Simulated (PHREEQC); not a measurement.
Part of a PHREEQC output (ion-association model, wateq4f.dat) (species under 1e-09 mol/kgw left out):

```
Initial solution 1.

-----------------------------Solution composition------------------------------

	Elements           Molality       Moles

	K                 5.100e-02   5.100e-02
	P                 1.700e-02   1.700e-02
	Tma               2.400e-01   2.400e-01

----------------------------Description of solution----------------------------

                                       pH  =  13.206      Charge balance
                                       pe  =   4.000
                        Activity of water  =   0.991
                 Ionic strength (mol/kgw)  =   3.412e-01
                       Mass of water (kg)  =   1.000e+00
                 Total alkalinity (eq/kg)  =   2.740e-01
                       Temperature (°C)  =  25.00
                  Electrical balance (eq)  =  -7.772e-16
 Percent error, 100*(Cat-|An|)/(Cat+|An|)  =  -0.00
                               Iterations  =  12
                                  Total H  = 1.112532e+02
                                  Total O  = 5.581462e+01

----------------------------Distribution of species----------------------------

                                               Log       Log       Log    mole V
   Species          Molality    Activity  Molality  Activity     Gamma  cm³/mol

   OH-             2.404e-01   1.595e-01    -0.619    -0.797    -0.178     (0)
   H2O             5.551e+01   9.907e-01     1.744    -0.004     0.000     18.07
K             5.100e-02
   K+              5.099e-02   3.423e-02    -1.293    -1.466    -0.173     (0)
   KHPO4-          9.161e-06   6.541e-06    -5.038    -5.184    -0.146     (0)
P             1.700e-02
   PO4-3           1.659e-02   7.105e-04    -1.780    -3.148    -1.368     (0)
   HPO4-2          3.976e-04   9.800e-05    -3.401    -4.009    -0.608     (0)
   KHPO4-          9.161e-06   6.541e-06    -5.038    -5.184    -0.146     (0)
Tma           2.400e-01
   Tma+            2.400e-01   1.628e-01    -0.620    -0.788    -0.169     (0)

------------------------------Saturation indices-------------------------------

  Phase               SI** log IAP   log K(298 K,   1 atm)

  H2(g)           -34.41    -37.56   -3.15  H2
  H2O(g)           -1.51     -0.00    1.51  H2O
  O2(g)           -14.37    -17.26   -2.89  O2

**For a gas, SI = log10(fugacity). Fugacity = pressure * phi / 1 atm.
  For ideal gases, phi = 1.
```

Question: What share of the P does its main species hold, and what mean charge does dissolved P carry?

Answer: PO4-3 holds 98 % of the P; over all its species the charge per P is -2.98.

Precipitation was switched off in this run. (CH3)4N+ isn't in the database: it is added as a free cation with an ion size of 4 Å. H3PO4, which wateq4f.dat lacks, is added to it with the constant of phreeqc.dat. Rows of some solids may be left out of the saturation table. The pe isn't typed and stays at its default of 4, so the indices of metals, sulfur and redox gases mean little.
